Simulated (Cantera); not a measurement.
Input: 1 mol CHF3, 0.25 mol HCl, held at 827 °C and 1.33 mbar.

Cantera equilibrium calculation (NASA polynomials, part measured and part estimated; ideal gas, pure solids and liquids). Candidate condensed phases: C, C6H6, C7H8, C8H18; 118 gas species. Gases not in the tables: C2F6 and larger saturated fluorocarbons. Rates play no part.

Base state: HF 0.606, CF4 0.270, HCl 0.0991, Cl2 0.0174, Cl 0.00548, CClF3 0.00158, CCl2F2 1.05e-5 (mole fractions); condensed: C(graphite).

Q: What changes in the equilibrium state with this change: temperature from 827 °C to 2625 °C?

A: 
```json
[
 {"species": "F", "before": "2.01e-8", "after": "0.463"},
 {"species": "HF", "before": "0.606", "after": "0.306"},
 {"species": "Cl", "before": "0.00548", "after": "0.0676"},
 {"species": "CF4", "before": "0.270", "after": "3.39e-9"},
 {"species": "C3", "before": "<1e-9", "after": "0.0654"},
 {"species": "CF", "before": "<1e-9", "after": "0.0409"},
 {"species": "H", "before": "<1e-9", "after": "0.0331"},
 {"species": "C", "before": "<1e-9", "after": "0.0133"},
 {"species": "Cl2", "before": "0.0174", "after": "9.55e-8"},
 {"species": "HCl", "before": "0.0991", "after": "0.000333"},
 {"species": "C2", "before": "<1e-9", "after": "0.00684"},
 {"species": "CClF3", "before": "0.00158", "after": "<1e-9"},
 {"species": "C(graphite), mol", "before": "0.518", "after": "0"}
]
```
